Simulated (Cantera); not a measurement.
A closed system holds: 1 mol C2H2, a varied amount of O2, 8.1 mol N2, at 0.230 bar.

Cantera equilibrium calculation (NASA polynomials, part measured and part estimated; ideal gas, pure solids and liquids). Candidate condensed phases: C, C6H6, C7H8, C8H18, H2O; 136 gas species. Kinetics and transport are ignored.

**Question.** What condenses at these points (T in K, n(O2) in mol): (1125, 0.73); (1175, 0.55); (975, 0.73); (1025, 1.1); (1125, 0.37)?

**Answer.** 
```
T (K)  n(O2) in mol  condensed phases  C condensed (%)
-----  ------------  ----------------  ---------------
1125           0.73                 C             27.2
1175           0.55                 C             45.1
975            0.73                 C             29.7
1025            1.1          gas only              0.0
1125           0.37                 C             63.1
```
